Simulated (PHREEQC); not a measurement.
NaOH is added in steps, without added water, to 1 kg of water holding 0.029 mol CdCl2 and 0.028 mol ZnCl2, at 20 °C. O2 is buffered at 0.21 atm. CO2 from the air is kept out. The run lets Zn(OH)2-e, Zn5(OH)8Cl2, Cd(OH)2, CdOHCl, Halite precipitate or redissolve, and no other solid.

Base run: PHREEQC, ion-association model, wateq4f.dat. Each further column changes one thing. The table gives pH.

```tsv
NaOH added (mol)	base	ZnCl2 left out	ZnCl2 from 0.028 to 0.056 mol/kgw	no solid may form
0	5.27	5.66	5.11	5.27
0.015	6.47	7.76	6.22	8.36
0.0225	6.54	?	6.25	8.53
0.0375	6.84	8.56	6.31	8.79
0.045	7.43	8.62	6.35	8.94
0.06	7.75	11.37	?	9.34
0.075	8.29	12.29	6.65	9.96
0.0825	8.48	12.45	6.84	10.33
0.0975	8.92	12.65	7.58	11.00
0.105	8.95	12.72	7.76	?
0.12	11.82	?	8.47	11.57
```

Question: Fill in the missing entries.

Answer: 
- 0.0225, ZnCl2 left out: 8.09
- 0.06, ZnCl2 from 0.028 to 0.056 mol/kgw: 6.46
- 0.105, no solid may form: 11.22
- 0.12, ZnCl2 left out: 12.84

 In at least one series the solution becomes supersaturated in solids that the run did not let form, among them Zn(OH)2-e, Zn5(OH)8Cl2, Cd(OH)2, CdOHCl. Solids allowed in the column 'ZnCl2 left out': Cd(OH)2, CdOHCl, Halite.
